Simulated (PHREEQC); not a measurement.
PHREEQC input (ion-association model, phreeqc.dat):

```
SOLUTION 1
  temp 13
  units mol/kgw
  pH 7 charge
  Br 0.013
  Ca 0.0016
  Cl 0.1
  K 0.1
  Zn 0.0049
END
```

Output:

```
Initial solution 1.

-----------------------------Solution composition------------------------------

	Elements           Molality       Moles

	Br                1.300e-02   1.300e-02
	Ca                1.600e-03   1.600e-03
	Cl                1.000e-01   1.000e-01
	K                 1.000e-01   1.000e-01
	Zn                4.900e-03   4.900e-03

----------------------------Description of solution----------------------------

                                       pH  =   5.694      Charge balance
                                       pe  =   4.000
    Specific Conductance (µS/cm,  13°C)  = 10111
                        Density (g/cm³)  =   1.00541
                               Volume (L)  =   1.00345
                        Activity of water  =   0.996
                 Ionic strength (mol/kgw)  =   1.189e-01
                       Mass of water (kg)  =   1.000e+00
                 Total alkalinity (eq/kg)  =   1.432e-17
                       Temperature (°C)  =  13.00
                  Electrical balance (eq)  =   2.193e-15
 Percent error, 100*(Cat-|An|)/(Cat+|An|)  =   0.00
                               Iterations  =   6
                                  Total H  = 1.110124e+02
                                  Total O  = 5.550622e+01

----------------------------Distribution of species----------------------------

                                               Log       Log       Log    mole V
   Species          Molality    Activity  Molality  Activity     Gamma  cm³/mol

   H+              2.466e-06   2.024e-06    -5.608    -5.694    -0.086      0.00
   OH-             2.503e-09   1.882e-09    -8.602    -8.725    -0.124     -4.38
   H2O             5.551e+01   9.963e-01     1.744    -0.002     0.000     18.03
Br            1.300e-02
   Br-             1.299e-02   9.657e-03    -1.886    -2.015    -0.129     24.09
   ZnBr+           5.475e-06   4.246e-06    -5.262    -5.372    -0.110     (0)
   ZnBr2           1.588e-08   1.632e-08    -7.799    -7.787     0.012     (0)
Ca            1.600e-03
   Ca+2            1.600e-03   6.059e-04    -2.796    -3.218    -0.422    -17.68
   CaOH+           6.381e-11   4.948e-11   -10.195   -10.306    -0.110     (0)
Cl            1.000e-01
   Cl-             9.971e-02   7.557e-02    -1.001    -1.122    -0.120     17.83
   ZnCl+           2.576e-04   1.959e-04    -3.589    -3.708    -0.119    -28.29
   ZnCl2           1.434e-05   1.474e-05    -4.843    -4.831     0.012    130.28
   ZnOHCl          2.003e-06   2.058e-06    -5.698    -5.686     0.012     (0)
   ZnCl3-          1.525e-06   1.159e-06    -5.817    -5.936    -0.119     14.88
   ZnCl4-2         1.099e-07   3.977e-08    -6.959    -7.400    -0.441    144.48
H(0)          6.395e-23
   H2              3.197e-23   3.286e-23   -22.495   -22.483     0.012     28.62
K             1.000e-01
   K+              1.000e-01   7.552e-02    -1.000    -1.122    -0.122      8.79
O(0)          0.000e+00
   O2              0.000e+00   0.000e+00   -51.464   -51.452     0.012     29.29
Zn            4.900e-03
   Zn+2            4.618e-03   1.672e-03    -2.336    -2.777    -0.441    -23.83
   ZnCl+           2.576e-04   1.959e-04    -3.589    -3.708    -0.119    -28.29
   ZnCl2           1.434e-05   1.474e-05    -4.843    -4.831     0.012    130.28
   ZnBr+           5.475e-06   4.246e-06    -5.262    -5.372    -0.110     (0)
   ZnOHCl          2.003e-06   2.058e-06    -5.698    -5.686     0.012     (0)
   ZnCl3-          1.525e-06   1.159e-06    -5.817    -5.936    -0.119     14.88
   ZnOH+           4.505e-07   3.494e-07    -6.346    -6.457    -0.110     (0)
   ZnCl4-2         1.099e-07   3.977e-08    -6.959    -7.400    -0.441    144.48
   ZnBr2           1.588e-08   1.632e-08    -7.799    -7.787     0.012     (0)
   Zn(OH)2         4.959e-09   5.097e-09    -8.305    -8.293     0.012     (0)
   Zn(OH)3-        1.023e-14   7.931e-15   -13.990   -14.101    -0.110     (0)
   Zn(OH)4-2       1.710e-21   6.186e-22   -20.767   -21.209    -0.442     (0)

------------------------------Saturation indices-------------------------------

  Phase               SI** log IAP   log K(286 K,   1 atm)

  H2(g)           -19.42    -22.48   -3.07  H2
  H2O(g)           -1.83     -0.00    1.83  H2O
  O2(g)           -48.66    -51.45   -2.79  O2
  Sylvite          -3.08     -2.24    0.84  KCl
  Zn(OH)2(e)       -2.89      8.61   11.50  Zn(OH)2

**For a gas, SI = log10(fugacity). Fugacity = pressure * phi / 1 atm.
  For ideal gases, phi = 1.
```

Precipitation was switched off in this run. Species that the database lacks are ignored. At this temperature some constants are extrapolated from 25 °C, and those without enthalpy data are left unchanged. Rows of some solids may be left out of the saturation table. The pe isn't typed and stays at its default of 4, so the indices of metals, sulfur and redox gases mean little. Solids whose constants lack an enthalpy keep their 25 °C log K in the table.
